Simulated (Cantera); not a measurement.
Cantera with NASA thermochemical tables; ideal gases at 1 bar, condensed phases pure. Values are per mole of reaction as written; species without (g) are pure solids or liquids, kept so even where they would boil at 1 bar.

Between 598 and 998 K, where is each reaction favourable under standard conditions?
- Hg(g) + OH(g) = H(g) + HgO
- NH3(g) + 3 HgO = 3 OH(g) + 3 Hg(g) + N(g)


- Hg(g) + OH(g) = H(g) + HgO: ΔG° is 128 kJ at 598 K and 189 kJ at 998 K; it stays positive (K < 1). ΔH° is 43 kJ and ΔS° -146 J/K at 998 K.
- NH3(g) + 3 HgO = 3 OH(g) + 3 Hg(g) + N(g): ΔG° is 600 kJ at 598 K and 279 kJ at 998 K; it stays positive (K < 1). ΔH° is 1068 kJ and ΔS° 790 J/K at 998 K.
